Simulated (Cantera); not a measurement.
## Gas-phase reforming

An isothermal, constant-pressure homogeneous reactor starts with CH4 : CO2 = 1 : 0.38 (molar parts), at 1825 K and 128 Torr.

Computed with Cantera and GRI-Mech 3.0 (53 species, 325 reactions). GRI-Mech 3.0 stops at C3 and has no aromatics, soot or wall deposition, so with more carbon than oxygen in the feed, carbon stays in small species such as C2H2 where larger ones or solid carbon would form.

| t (s) | x CH4 | x CO2 | x H2O2 | x HCO | x CH2CO | x C2H4 | x OH |
|---|---|---|---|---|---|---|---|
| 2.00e-5 | 0.724 | 0.275 | <1e-12 | 2.45e-11 | <1e-12 | 2.30e-6 | 2.55e-8 |
| 0.000111 | 0.718 | 0.275 | <1e-12 | 1.14e-8 | 1.76e-10 | 0.000431 | 6.02e-8 |
| 0.000616 | 0.611 | 0.261 | <1e-12 | 6.76e-7 | 2.59e-7 | 0.0246 | 8.05e-7 |
| 0.00342 | 0.242 | 0.173 | <1e-12 | 2.66e-7 | 2.33e-5 | 0.00920 | 3.39e-6 |
| 0.0190 | 0.0507 | 0.0457 | 1.38e-12 | 5.35e-8 | 7.86e-5 | 0.000758 | 1.07e-5 |
| 0.105 | 0.0148 | 0.00891 | 1.07e-12 | 2.55e-8 | 5.30e-5 | 0.000333 | 9.50e-6 |
| 0.585 | 0.00662 | 0.00210 | <1e-12 | 2.12e-8 | 7.82e-6 | 0.000247 | 1.79e-6 |
| 3.25 | 0.00136 | 3.84e-6 | <1e-12 | 2.17e-8 | 1.10e-7 | 0.000227 | 3.14e-9 |
| 18.0 | 0.00130 | 2.82e-8 | <1e-12 | 2.17e-8 | 9.40e-8 | 0.000227 | 2.35e-11 |
| 100 | 0.00130 | 2.82e-8 | <1e-12 | 2.17e-8 | 9.40e-8 | 0.000227 | 2.35e-11 |
x: mole fraction; the columns are a selection and need not sum to one.

Equilibrium at this temperature and pressure: CH4 0.00130, CO2 2.82e-8, H2O2 <1e-12, HCO 2.17e-8, CH2CO 9.40e-8, C2H4 0.000227, OH 2.35e-11 (gas phase only).
